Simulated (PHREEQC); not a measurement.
0.86 mol of Quartz (SiO2) reacts with 1 kg of water at 25 °C by the database's rate law, with 99 m² per mol, salt factor 1. O2 is buffered at 0.21 atm. CO2 is held at log p = -0.5 (atm). Precipitation was switched off in this run.

Base run: PHREEQC, ion-association model, phreeqc.dat. Each further column changes one thing. The table gives dissolved Si (mol/kgw).

```json
[
 {"time (s)": "250000", "base": "4.31e-7", "surface area ten times larger": "4.24e-6", "temperature from 25 to 40 °C": "2.44e-6"},
 {"time (s)": "500000", "base": "8.61e-7", "surface area ten times larger": "8.30e-6", "temperature from 25 to 40 °C": "___"},
 {"time (s)": "1000000", "base": "1.71e-6", "surface area ten times larger": "___", "temperature from 25 to 40 °C": "9.56e-6"},
 {"time (s)": "1250000", "base": "2.14e-6", "surface area ten times larger": "1.95e-5", "temperature from 25 to 40 °C": "1.19e-5"},
 {"time (s)": "1500000", "base": "2.56e-6", "surface area ten times larger": "2.30e-5", "temperature from 25 to 40 °C": "1.41e-5"},
 {"time (s)": "2000000", "base": "3.40e-6", "surface area ten times larger": "2.94e-5", "temperature from 25 to 40 °C": "1.86e-5"},
 {"time (s)": "2250000", "base": "3.82e-6", "surface area ten times larger": "3.25e-5", "temperature from 25 to 40 °C": "2.08e-5"},
 {"time (s)": "2750000", "base": "4.65e-6", "surface area ten times larger": "3.82e-5", "temperature from 25 to 40 °C": "2.50e-5"},
 {"time (s)": "3000000", "base": "5.06e-6", "surface area ten times larger": "4.09e-5", "temperature from 25 to 40 °C": "2.71e-5"},
 {"time (s)": "3250000", "base": "5.47e-6", "surface area ten times larger": "4.35e-5", "temperature from 25 to 40 °C": "___"},
 {"time (s)": "3750000", "base": "6.29e-6", "surface area ten times larger": "___", "temperature from 25 to 40 °C": "3.32e-5"},
 {"time (s)": "4000000", "base": "6.69e-6", "surface area ten times larger": "5.06e-5", "temperature from 25 to 40 °C": "3.51e-5"}
]
```

Task: What belongs in the gaps?

Result: 
- 500000, temperature from 25 to 40 °C: 4.85e-6
- 1000000, surface area ten times larger: 1.59e-5
- 3250000, temperature from 25 to 40 °C: 2.92e-5
- 3750000, surface area ten times larger: 4.83e-5

 Constants without temperature data keep their 25 °C values here.
